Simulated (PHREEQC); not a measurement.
PHREEQC input (ion-association model, wateq4f.dat):

```
SOLUTION_SPECIES
  PO4-3 + 3H+ = H3PO4  # constants of phreeqc.dat
    -log_k 21.721
    -delta_h -10.1 kJ
SOLUTION 1
  temp 25
  units mol/kgw
  pH 7 charge
  K 0.5431
  C(4) 0.025
  P 0.18
END
```

Output (species under 1e-12 mol/kgw left out):

```
Initial solution 1.

-----------------------------Solution composition------------------------------

	Elements           Molality       Moles

	C(4)              2.500e-02   2.500e-02
	K                 5.431e-01   5.431e-01
	P                 1.800e-01   1.800e-01

----------------------------Description of solution----------------------------

                                       pH  =  11.784      Charge balance
                                       pe  =   4.000
                        Activity of water  =   0.987
                 Ionic strength (mol/kgw)  =   9.779e-01
                       Mass of water (kg)  =   1.000e+00
                 Total alkalinity (eq/kg)  =   3.631e-01
                       Total CO2 (mol/kg)  =   2.500e-02
                       Temperature (°C)  =  25.00
                  Electrical balance (eq)  =  -2.562e-09
 Percent error, 100*(Cat-|An|)/(Cat+|An|)  =  -0.00
                               Iterations  =  10
                                  Total H  = 1.110801e+02
                                  Total O  = 5.631158e+01

----------------------------Distribution of species----------------------------

                                               Log       Log       Log    mole V
   Species          Molality    Activity  Molality  Activity     Gamma  cm³/mol

   OH-             1.036e-02   6.016e-03    -1.985    -2.221    -0.236     (0)
   H+              2.209e-12   1.643e-12   -11.656   -11.784    -0.129      0.00
   H2O             5.551e+01   9.872e-01     1.744    -0.006     0.000     18.07
C(4)          2.500e-02
   CO3-2           2.476e-02   4.583e-03    -1.606    -2.339    -0.733     (0)
   HCO3-           2.448e-04   1.606e-04    -3.611    -3.794    -0.183     (0)
   CO2             4.796e-10   6.007e-10    -9.319    -9.221     0.098     (0)
K             5.431e-01
   K+              5.351e-01   3.214e-01    -0.272    -0.493    -0.221     (0)
   KHPO4-          7.979e-03   5.234e-03    -2.098    -2.281    -0.183     (0)
P             1.800e-01
   PO4-3           1.230e-01   2.291e-03    -0.910    -2.640    -1.730     (0)
   HPO4-2          4.903e-02   8.351e-03    -1.310    -2.078    -0.769     (0)
   KHPO4-          7.979e-03   5.234e-03    -2.098    -2.281    -0.183     (0)
   H2PO4-          3.369e-07   2.210e-07    -6.473    -6.656    -0.183     (0)

------------------------------Saturation indices-------------------------------

  Phase               SI** log IAP   log K(298 K,   1 atm)

  CO2(g)           -7.75     -9.22   -1.47  CO2
  H2(g)           -31.57    -34.72   -3.15  H2
  H2O(g)           -1.52     -0.01    1.51  H2O
  O2(g)           -20.06    -22.95   -2.89  O2

**For a gas, SI = log10(fugacity). Fugacity = pressure * phi / 1 atm.
  For ideal gases, phi = 1.
```

This is a speciation only: nothing precipitates in the calculation. The ionic strength is past about 0.7 mol/kgw, beyond the range of this activity model, so the values are rough. H3PO4, which wateq4f.dat lacks, is added to it with the constant of phreeqc.dat. Rows of some solids may be left out of the saturation table. The pe isn't typed and stays at its default of 4, so the indices of metals, sulfur and redox gases mean little.
